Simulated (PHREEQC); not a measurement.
HF is added in steps, without added water, to 1 kg of water holding 4 mmol/kgw KOH, 0.0026 mmol/kgw H4SiO4 and 2.7 mmol/kgw CuSO4, at 25 °C. O2 is buffered at 0.21 atm. CO2 from the air is kept out. The run lets Cu(OH)2, Brochantite, Antlerite, SiO2(a), Chalcanthite, CuF2:2H2O precipitate or redissolve, and no other solid.

Base run: PHREEQC, ion-association model, wateq4f.dat. Each further column changes one thing. The table gives pH.

```csv
HF added (mol),base,0.0017 mol/kgw BaBr2 added,0.0001 mol/kgw HNO3 added,diluted 2-fold with water,no solid may form
0,6.17,6.23,5.85,…,…
0.00195,5.12,5.17,5.11,5.13,6.75
0.0039,4.94,4.98,4.93,3.38,…
0.00585,3.58,3.57,3.55,3.12,3.58
0.00715,3.36,3.35,3.34,…,3.36
0.0091,3.18,3.17,3.16,2.92,3.18
0.01105,3.06,3.05,…,2.84,3.06
0.013,2.97,2.96,2.96,2.78,2.97
```

**Question.** Complete the blanks.

**Answer.** 
- 0, diluted 2-fold with water: 6.36
- 0, no solid may form: 7.41
- 0.0039, no solid may form: 5.76
- 0.00715, diluted 2-fold with water: 3.02
- 0.01105, 0.0001 mol/kgw HNO3 added: 3.04

SiF6-2 is the database's only silicon fluoride. In at least one series the solution becomes supersaturated in solids that the run did not let form, among them Cu(OH)2, Brochantite, Antlerite. The database's constant for dissolved Cu(OH)2 is higher than later reviews accept. Solids allowed in the column '0.0017 mol/kgw BaBr2 added': Barite, BaF2, Cu(OH)2, Brochantite, Antlerite, SiO2(a), Chalcanthite, CuF2:2H2O. Solids allowed in the column '0.0001 mol/kgw HNO3 added': Cu(OH)2, Brochantite, Antlerite, Cu2(OH)3NO3, SiO2(a), Chalcanthite, CuF2:2H2O.
